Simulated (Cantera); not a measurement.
Cantera run:

```python
import numpy as np
import cantera as ct

gas_names = """
    C CCL CCL2 CCL3 CCL4 CH CHCL CHCL3 CH2 CH2CL2 CH3 CH3CL CH4 C2 C2CL2 C2CL4 C2CL6 C2H C2HCL
    C2H2,acetylene C2H2,vinylidene C2H3,vinyl C2H4 C2H5 C2H6 C3 C3H3,propargyl C3H4,allene C3H4,propyne
    C3H4,cyclo- C3H5,allyl C3H6,propylene C3H6,cyclo- C3H7,n-propyl C3H7,i-propyl C3H8 C4 C4H2
    C4H4,1,3-cyclo- C4H6,butadiene C4H6,2-butyne C4H6,cyclo- C4H8,1-butene C4H8,cis2-buten
    C4H8,tr2-butene C4H8,isobutene C4H8,cyclo- C4H9,n-butyl C4H9,i-butyl C4H9,s-butyl C4H9,t-butyl
    C4H10,isobutane C4H10,n-butane C5 C5H6,1,3cyclo- C5H8,cyclo- C5H10,1-pentene C5H10,cyclo-
    C5H11,pentyl C5H11,t-pentyl C5H12,n-pentane C5H12,i-pentane CH3C(CH3)2CH3 C6H2 C6H5,phenyl C6H6
    C6H10,cyclo- C6H12,1-hexene C6H12,cyclo- C6H13,n-hexyl C7H7,benzyl C7H8 C7H14,1-heptene
    C7H15,n-heptyl C7H16,n-heptane C8H8,styrene C8H10,ethylbenz C8H16,1-octene C8H17,n-octyl
    C8H18,isooctane C8H18,n-octane C9H19,n-nonyl C10H8,naphthale C10H21,n-decyl C12H9,o-bipheny
    C12H10,bipheny CL CL2 H HCL H2
""".split()
cond_names = """
    C(gr) C6H6(L) C7H8(L) C8H18(L),n-octa
""".split()


def load(file, names, dense=False):
    # The tables refer to 1 bar. Condensed volumes are neglected.
    table = {s.name: s for s in ct.Species.list_from_file(file)}
    out = []
    for n in names:
        d = dict(table[n].input_data)
        d["thermo"] = dict(d["thermo"], **{"reference-pressure": 1e5})
        if dense:
            d["equation-of-state"] = {"model": "constant-volume", "density": "1e6 g/cm^3"}
        out.append(ct.Species.from_dict(d))
    return out


gas = ct.Solution(thermo="ideal-gas", species=load("nasa_gas.yaml", gas_names))
cond = {s.name: ct.Solution(thermo="fixed-stoichiometry", species=[s], name=s.name)
        for s in load("nasa_condensed.yaml", cond_names, dense=True)}
atoms = {
    'CCl4': {'C': 1, 'CL': 4},
    'HCl': {'H': 1, 'CL': 1},
    'H2': {'H': 2},
}
top_T = {'C(gr)': 4500}  # K; cautious upper limits of use, not melting points


def equilibrate(T, P, feed):
    n = {}
    for name, mol in feed.items():
        for a, k in atoms[name].items():
            n[a] = n.get(a, 0.0) + k * mol
    gas.TPX = T, P, n
    mass = sum(n.values()) * gas.mean_molecular_weight
    gas.equilibrate("TP")
    valid = [c for c in cond.values() if c.min_temp <= T <= top_T.get(c.name, c.max_temp)]
    mix = ct.Mixture([(gas, mass / gas.mean_molecular_weight)] + [(c, 0.0) for c in valid])
    mix.T, mix.P = T, P
    mix.equilibrate("TP", solver="vcs", rtol=1e-11, max_steps=5000)
    return mix


results = []
feed = {'CCl4': 1, 'HCl': 0.032, 'H2': 0.96}  # mol
T = 623.15  # K
P = 3500  # Pa
mix = equilibrate(T, P, feed)
results.append((T, P, feed, dict(zip(mix.species_names, mix.species_moles))))
x = sorted(zip(gas.X, gas.species_names), reverse=True)
print(f"T = {T:g} K  P = {P:g} Pa  gas = {mix.phase_moles(0):.4g} mol")
print("   x: " + "  ".join(f"{s} {v:.3e}" for v, s in x if v > 1e-05))
print("   condensed (mol): " + ("  ".join(f"{mix.phase(i).name} {mix.phase_moles(i):.4g}"
      for i in range(1, mix.n_phases) if mix.phase_moles(i) > 1e-12) or "none"))
```

It prints:

```
T = 623.15 K  P = 3500 Pa  gas = 2.938 mol
   x: HCL 6.644e-01  CL2 3.171e-01  CCL4 1.843e-02
   condensed (mol): C(gr) 0.9459
```

These are equilibrium values from Cantera (NASA tables, ideal gas, pure condensed phases), not measurements of a reactor. Gases not in the tables: chlorinated aromatics.
